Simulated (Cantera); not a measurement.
Input: 1 mol C₂F₆, 0.49 mol HCl, equilibrated at 2275 K and 10.0 mbar.

Cantera equilibrium calculation (NASA polynomials, part measured and part estimated; ideal gas, pure solids and liquids). Candidate condensed phases: C, C₆H₆, C₇H₈, C₈H₁₈; 118 gas species. The feed counts by its element totals alone. Gases not in the tables: C₂F₆ and larger saturated fluorocarbons. The numbers say what is thermodynamically allowed, not how fast it happens.

Base state: CF₂ 0.326, F 0.226, CF₄ 0.158, HF 0.138, Cl 0.137, CF₃ 0.0117, CF 0.00343, ClF 0.000154 (mole fractions); condensed: C(graphite).

### Question
What changes in the equilibrium state with this change: C₂F₆ replaced by CH₂F₂?

### Answer
| species | before | after |
|---|---|---|
| HF | 0.138 | 0.775 |
| HCl | 0.000127 | 0.134 |
| Cl | 0.137 | 0.0557 |
| CF₂ | 0.326 | 1.53e-6 |
| F | 0.226 | 0.000490 |
| CF₄ | 0.158 | <1e-9 |
| CF₃ | 0.0117 | <1e-9 |
| H₂ | 3.22e-9 | 0.0218 |
| H | 4.82e-6 | 0.0125 |
| C₂H₂ (acetylene) | <1e-9 | 8.30e-5 |
| CClF₃ | 7.26e-5 | <1e-9 |
| C₂F₂ | 1.22e-5 | <1e-9 |
| ClF | 0.000154 | 1.36e-7 |
| C(graphite), mol | 0.224 | 1.000 |

### Question
What changes in the equilibrium state with this change: C₂F₆ replaced by CHF₃?

### Answer
```
species             before     after
----------------  --------  --------
HF                   0.138     0.519
Cl                   0.137     0.170
F                    0.226     0.144
CF₂                  0.326     0.133
CF₄                  0.158    0.0265
CF₃                 0.0117   0.00307
HCl               0.000127  0.000929
H                  4.82e-6   2.85e-5
CClF₃              7.26e-5   2.35e-5
C₂F₂               1.22e-5   4.99e-6
C(graphite), mol     0.224     0.528
```

### Question
What changes in the equilibrium state with this change: temperature from 2275 K to 2148.15 K?

### Answer
```json
[
 {"species": "CF₄", "before": "0.158", "after": "0.343"},
 {"species": "CF₂", "before": "0.326", "after": "0.204"},
 {"species": "HF", "before": "0.138", "after": "0.170"},
 {"species": "F", "before": "0.226", "after": "0.102"},
 {"species": "Cl", "before": "0.137", "after": "0.169"},
 {"species": "CF₃", "before": "0.0117", "after": "0.0104"},
 {"species": "CF", "before": "0.00343", "after": "0.000931"},
 {"species": "Cl₂", "before": "5.43e-5", "after": "0.000183"},
 {"species": "CClF₃", "before": "7.26e-5", "after": "0.000241"},
 {"species": "C(graphite), mol", "before": "0.224", "after": "0.392"}
]
```
